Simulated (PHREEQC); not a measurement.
Predominance of Fe at 25 °C: total Fe 4e-07 mol/kgw, in an inert sodium salt; pH is set by adding NaOH or an inert acid, and the ionic strength runs from 0.0010 to 0.14 mol/kgw over the map. No CO2 enters from the air. The second axis is log10 of total F in mol/kgw; Fe is present as Fe(3), under 0.21 atm of O2. The run lets Goethite precipitate or redissolve, and no other solid.  Each point names the form that holds most of the Fe.

Model: ion-association model, wateq4f.dat, run in PHREEQC.

```
log total F | pH from 1 to 13 in steps of 0.75
  -2.6 | c  d  d  e  a  a  a  a  a  a  a  a  a  a  a  a  a
  -3.1 | c  c  d  d  a  a  a  a  a  a  a  a  a  a  a  a  a
  -3.6 | c  c  d  a  a  a  a  a  a  a  a  a  a  a  a  a  a
  -4.1 | b  c  a  a  a  a  a  a  a  a  a  a  a  a  a  a  a
  -4.6 | b  b  a  a  a  a  a  a  a  a  a  a  a  a  a  a  a
  -5.1 | b  b  a  a  a  a  a  a  a  a  a  a  a  a  a  a  a
  -5.6 | b  b  a  a  a  a  a  a  a  a  a  a  a  a  a  a  a
  -6.1 | b  b  a  a  a  a  a  a  a  a  a  a  a  a  a  a  a
  -6.6 | b  b  a  a  a  a  a  a  a  a  a  a  a  a  a  a  a
  -7.1 | b  b  a  a  a  a  a  a  a  a  a  a  a  a  a  a  a
  -7.6 | b  b  a  a  a  a  a  a  a  a  a  a  a  a  a  a  a
  -8.1 | b  b  a  a  a  a  a  a  a  a  a  a  a  a  a  a  a
  -8.6 | b  b  a  a  a  a  a  a  a  a  a  a  a  a  a  a  a
```

Key: a = Goethite (solid), b = Fe+3, c = FeF+2, d = FeF2+, e = FeF3 (aq).

Phases and species missing from the database can't appear, and slow reactions may keep a real system off this map. Fluoro complexes past AlF4- and FeF3 are missing from the database.
